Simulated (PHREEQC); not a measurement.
PHREEQC input (ion-association model, wateq4f.dat):

```
SOLUTION 1
  temp 45
  units mol/kgw
  pH 7 charge
  S(6) 0.072
  K 0.072
END
```

Output (species under 1e-08 mol/kgw left out):

```
Initial solution 1.

-----------------------------Solution composition------------------------------

	Elements           Molality       Moles

	K                 7.200e-02   7.200e-02
	S(6)              7.200e-02   7.200e-02

----------------------------Description of solution----------------------------

                                       pH  =   1.612      Charge balance
                                       pe  =   4.000
                        Activity of water  =   0.997
                 Ionic strength (mol/kgw)  =   1.216e-01
                       Mass of water (kg)  =   1.000e+00
                 Total alkalinity (eq/kg)  =  -7.200e-02
                       Temperature (°C)  =  45.00
                  Electrical balance (eq)  =  -3.893e-13
 Percent error, 100*(Cat-|An|)/(Cat+|An|)  =  -0.00
                               Iterations  =   9
                                  Total H  = 1.110844e+02
                                  Total O  = 5.579422e+01

----------------------------Distribution of species----------------------------

                                               Log       Log       Log    mole V
   Species          Molality    Activity  Molality  Activity     Gamma  cm³/mol

   H+              3.006e-02   2.441e-02    -1.522    -1.612    -0.090      0.00
   H2O             5.551e+01   9.971e-01     1.744    -0.001     0.000     18.19
K             7.200e-02
   K+              6.676e-02   4.954e-02    -1.176    -1.305    -0.130     (0)
   KSO4-           5.243e-03   4.036e-03    -2.280    -2.394    -0.114     (0)
S(6)          7.200e-02
   HSO4-           4.194e-02   3.171e-02    -1.377    -1.499    -0.121     (0)
   SO4-2           2.482e-02   8.361e-03    -1.605    -2.078    -0.473     (0)
   KSO4-           5.243e-03   4.036e-03    -2.280    -2.394    -0.114     (0)

------------------------------Saturation indices-------------------------------

  Phase               SI** log IAP   log K(318 K,   1 atm)

  H2(g)           -11.22    -14.46   -3.23  H2
  H2O(g)           -1.03     -0.00    1.03  H2O
  O2(g)           -54.41    -57.42   -3.01  O2

**For a gas, SI = log10(fugacity). Fugacity = pressure * phi / 1 atm.
  For ideal gases, phi = 1.
```

This is a speciation only: nothing precipitates in the calculation. Constants without temperature data keep their 25 °C values here. Rows of some solids may be left out of the saturation table. The pe isn't typed and stays at its default of 4, so the indices of metals, sulfur and redox gases mean little. Solids whose constants lack an enthalpy keep their 25 °C log K in the table.
